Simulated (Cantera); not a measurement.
Cantera with NASA thermochemical tables; ideal gases at 1 bar, condensed phases pure. Values are per mole of reaction as written; species without (g) are pure solids or liquids, kept so even where they would boil at 1 bar.

Question: Between 875 and 1550 K, where is each reaction favourable under standard conditions?
- 3 BaO = 3 Ba + O₃(g)

Answer: 
- 3 BaO = 3 Ba + O₃(g): ΔG° is 1608 kJ at 875 K and 1461 kJ at 1550 K; it stays positive (K < 1). ΔH° is 1804 kJ and ΔS° 221 J/K at 1550 K.
